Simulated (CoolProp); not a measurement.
The fluid at 289.48 K and 7.84 MPa flows at 5.6 m/s in a round tube of 25 mm bore and 0.25 µm roughness, fully developed (64/Re and Nu = 3.66 if laminar; Colebrook and Gnielinski if turbulent). The same conditions are run with several fluids, on thermodynamics alone (safety and materials aside).

Values from CoolProp's reference Helmholtz-energy equation of state of each fluid (sulfur hexafluoride: Guder 2009; R143a: Lemmon and Jacobsen 2000; ethylbenzene: Zhou 2012; R245fa: Akasaka 2015; R1234yf: Lemmon 2022).

Task: Rank sulfur hexafluoride, R143a, ethylbenzene, R245fa, R1234yf by Reynolds number, highest first.

Result: sulfur hexafluoride (1220000), R143a (1040000), R1234yf (858000), R245fa (400000), ethylbenzene (170000)

```tsv
fluid	Darcy friction factor	pressure drop (Pa/m)	heat-transfer coefficient (W/(m² K))	mass flow (kg/h)
sulfur hexafluoride	0.0115	11100	8460	15300
R143a	0.0118	7470	8730	10000
ethylbenzene	0.0162	8910	5710	8660
R245fa	0.0138	12000	7490	13700
R1234yf	0.0122	8860	7840	11500
```

Transport values come from each fluid's own correlations; those of R143a, ethylbenzene, R245fa, R1234yf are estimates that may be off by 10 % or more.
